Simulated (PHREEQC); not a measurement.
PHREEQC input (ion-association model, phreeqc.dat):

```
SOLUTION 1
  temp 25
  units mmol/kgw
  pH 7 charge
  Si 0.31
  Cl 48
  Li 48
  S(6) 0.0047
  Ca 0.0047
END
```

Output:

```
Initial solution 1.

-----------------------------Solution composition------------------------------

	Elements           Molality       Moles

	Ca                4.700e-06   4.700e-06
	Cl                4.800e-02   4.800e-02
	Li                4.800e-02   4.800e-02
	S(6)              4.700e-06   4.700e-06
	Si                3.100e-04   3.100e-04

----------------------------Description of solution----------------------------

                                       pH  =   6.615      Charge balance
                                       pe  =   4.000
    Specific Conductance (µS/cm,  25°C)  = 4813
                        Density (g/cm³)  =   0.99827
                               Volume (L)  =   1.00380
                        Activity of water  =   0.998
                 Ionic strength (mol/kgw)  =   4.802e-02
                       Mass of water (kg)  =   1.000e+00
                 Total alkalinity (eq/kg)  =   4.709e-18
                       Temperature (°C)  =  25.00
                  Electrical balance (eq)  =  -4.761e-16
 Percent error, 100*(Cat-|An|)/(Cat+|An|)  =  -0.00
                               Iterations  =   4
                                  Total H  = 1.110137e+02
                                  Total O  = 5.550748e+01

----------------------------Distribution of species----------------------------

                                               Log       Log       Log    mole V
   Species          Molality    Activity  Molality  Activity     Gamma  cm³/mol

   H+              2.836e-07   2.426e-07    -6.547    -6.615    -0.068      0.00
   OH-             5.116e-08   4.166e-08    -7.291    -7.380    -0.089     -3.88
   H2O             5.551e+01   9.984e-01     1.744    -0.001     0.000     18.07
Ca            4.700e-06
   Ca+2            4.699e-06   2.245e-06    -5.328    -5.649    -0.321    -17.63
   CaSO4           7.886e-10   7.974e-10    -9.103    -9.098     0.005      7.50
   CaOH+           1.862e-12   1.533e-12   -11.730   -11.814    -0.084     (0)
   CaHSO4+         1.544e-15   1.271e-15   -14.811   -14.896    -0.084     (0)
Cl            4.800e-02
   Cl-             4.800e-02   3.921e-02    -1.319    -1.407    -0.088     18.25
H(0)          8.241e-25
   H2              4.120e-25   4.166e-25   -24.385   -24.380     0.005     28.61
Li            4.800e-02
   Li+             4.800e-02   4.010e-02    -1.319    -1.397    -0.078     -1.23
   LiSO4-          4.225e-07   3.497e-07    -6.374    -6.456    -0.082     (0)
O(0)          0.000e+00
   O2              0.000e+00   0.000e+00   -43.626   -43.621     0.005     30.40
S(6)          4.700e-06
   SO4-2           4.277e-06   1.997e-06    -5.369    -5.700    -0.331     15.22
   LiSO4-          4.225e-07   3.497e-07    -6.374    -6.456    -0.082     (0)
   CaSO4           7.886e-10   7.974e-10    -9.103    -9.098     0.005      7.50
   HSO4-           5.720e-11   4.711e-11   -10.243   -10.327    -0.084     40.45
   CaHSO4+         1.544e-15   1.271e-15   -14.811   -14.896    -0.084     (0)
Si            3.100e-04
   H4SiO4          3.098e-04   3.132e-04    -3.509    -3.504     0.005     52.08
   H3SiO4-         2.325e-07   1.904e-07    -6.634    -6.720    -0.087     28.15
   H2SiO4-2        1.120e-13   5.338e-14   -12.951   -13.273    -0.322     (0)

------------------------------Saturation indices-------------------------------

  Phase               SI** log IAP   log K(298 K,   1 atm)

  Chalcedony        0.05     -3.50   -3.55  SiO2
  Gypsum           -6.77    -11.35   -4.58  CaSO4:2H2O
  H2(g)           -21.28    -24.38   -3.10  H2
  H2O(g)           -1.50     -0.00    1.50  H2O
  O2(g)           -40.73    -43.62   -2.89  O2
  Quartz            0.48     -3.50   -3.98  SiO2
  SiO2(a)          -0.79     -3.50   -2.71  SiO2

**For a gas, SI = log10(fugacity). Fugacity = pressure * phi / 1 atm.
  For ideal gases, phi = 1.
```

Precipitation was switched off in this run. Examples of supersaturated solids here: Quartz (slow to form). Others may be too. Rows of some solids may be left out of the saturation table. The pe isn't typed and stays at its default of 4, so the indices of metals, sulfur and redox gases mean little.
